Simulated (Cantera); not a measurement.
## Dilute partial oxidation

A perfectly stirred reactor is fed with C2H6 : O2 : N2 = 0.0088 : 0.0061 : 1 (molar parts), equivalence ratio 5.0, at 6.32 atm; it is held at 1250 K, and followed from long to short residence time.

Detailed kinetics in Cantera: GRI-Mech 3.0 (53 species, 325 reactions). GRI-Mech 3.0 stops at C3 and has no aromatics, soot or wall deposition, so with more carbon than oxygen in the feed, carbon stays in small species such as C2H2 where larger ones or solid carbon would form.

```tsv
τ (s)	x C2H6	x O2	x C2H2	x NO	x CO
6.5	4.00e-5	6.40e-5	0.00191	4.80e-11	0.00692
1.7	7.70e-5	0.000124	0.00186	1.00e-10	0.00700
0.43	0.000154	0.000242	0.00171	1.98e-10	0.00694
0.11	0.000315	0.000472	0.00142	3.71e-10	0.00661
0.029	0.000650	0.000925	0.00102	6.15e-10	0.00585
0.0074	0.00140	0.00188	0.000574	7.35e-10	0.00435
0.0019	0.00305	0.00360	0.000213	3.58e-10	0.00204
```
x: mole fraction; the columns are a selection and need not sum to one.
